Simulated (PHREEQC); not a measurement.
Part of a PHREEQC output (ion-association model, phreeqc.dat) (species under 1e-09 mol/kgw left out):

```
Initial solution 1.

-----------------------------Solution composition------------------------------

	Elements           Molality       Moles

	Cl                1.900e-02   1.900e-02
	Na                1.800e-01   1.800e-01
	P                 1.800e-01   1.800e-01
	Si                1.800e-05   1.800e-05

----------------------------Description of solution----------------------------

                                       pH  =   2.964      Charge balance
                                       pe  =   4.000
    Specific Conductance (µS/cm,  20°C)  = 11379
                        Density (g/cm³)  =   1.01392
                               Volume (L)  =   1.00826
                        Activity of water  =   0.994
                 Ionic strength (mol/kgw)  =   1.814e-01
                       Mass of water (kg)  =   1.000e+00
                 Total alkalinity (eq/kg)  =  -1.900e-02
                       Temperature (°C)  =  20.00
                  Electrical balance (eq)  =   4.918e-15
 Percent error, 100*(Cat-|An|)/(Cat+|An|)  =   0.00
                               Iterations  =  11
                                  Total H  = 1.113915e+02
                                  Total O  = 5.622629e+01

----------------------------Distribution of species----------------------------

                                               Log       Log       Log    mole V
   Species          Molality    Activity  Molality  Activity     Gamma  cm³/mol

   H+              1.354e-03   1.087e-03    -2.868    -2.964    -0.095      0.00
   H2O             5.551e+01   9.935e-01     1.744    -0.003     0.000     18.05
Cl            1.900e-02
   Cl-             1.900e-02   1.377e-02    -1.721    -1.861    -0.140     18.26
Na            1.800e-01
   Na+             1.800e-01   1.358e-01    -0.745    -0.867    -0.122     -1.22
   NaHPO4-         2.386e-06   1.798e-06    -5.622    -5.745    -0.123     45.73
P             1.800e-01
   H2PO4-          1.623e-01   1.223e-01    -0.790    -0.912    -0.123     33.86
   H3PO4           1.767e-02   1.842e-02    -1.753    -1.735     0.018     47.12
   HPO4-2          2.185e-05   6.791e-06    -4.661    -5.168    -0.507      8.27
   NaHPO4-         2.386e-06   1.798e-06    -5.622    -5.745    -0.123     45.73
Si            1.800e-05
   H4SiO4          1.800e-05   1.877e-05    -4.745    -4.727     0.018     52.53

------------------------------Saturation indices-------------------------------

  Phase               SI** log IAP   log K(293 K,   1 atm)

  Chalcedony       -1.11     -4.72   -3.61  SiO2
  H2(g)           -13.97    -17.06   -3.09  H2
  H2O(g)           -1.64     -0.00    1.63  H2O
  Halite           -4.29     -2.73    1.57  NaCl
  O2(g)           -57.06    -59.92   -2.85  O2
  Quartz           -0.67     -4.72   -4.06  SiO2
  SiO2(a)          -1.97     -4.72   -2.75  SiO2

**For a gas, SI = log10(fugacity). Fugacity = pressure * phi / 1 atm.
  For ideal gases, phi = 1.
```

### Question
What share of the P does its main species hold, and what mean charge does dissolved P carry?

### Answer
H2PO4- holds 90 % of the P; over all its species the charge per P is -0.90.

This is a speciation only: nothing precipitates in the calculation. Rows of some solids may be left out of the saturation table. The pe isn't typed and stays at its default of 4, so the indices of metals, sulfur and redox gases mean little.
